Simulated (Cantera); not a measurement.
Charge: 1 mol Si, 4.8 mol NH3, 0.41 mol CO, held at 1398.15 K and 10000 Pa.

Equilibrium computed with Cantera from the NASA thermochemical tables; the gas is ideal and each condensed phase is pure. Candidate condensed phases: C, C6H6, C7H8, C8H18, H2O, Si, SiC, SiO2, Si2N2O, Si3N4; 151 gas species. Mutual solubility and eutectic melting of coexisting phases are not modelled. Equilibrium is a limit: real reactors are often held back by kinetics, nucleation or transport.

Base state: H2 0.793, N2 0.206, CH4 0.000275, HCN 0.000198, CO 3.61e-5, H 1.34e-5 (mole fractions); condensed: C(graphite) + Si2N2O(s) + Si3N4(s).

### Question
What changes in the equilibrium state with this change: temperature from 1398.15 K to 998 K?

### Answer
```tsv
species	before	after
H2	0.793	0.787
N2	0.206	0.207
CH4	0.000275	0.00604
CO	3.61e-5	<1e-9
H	1.34e-5	6.03e-9
C(graphite), mol	0.405	0.356
Si2N2O(s), mol	0.410	0.410
Si3N4(s), mol	0.0602	0.0600
```
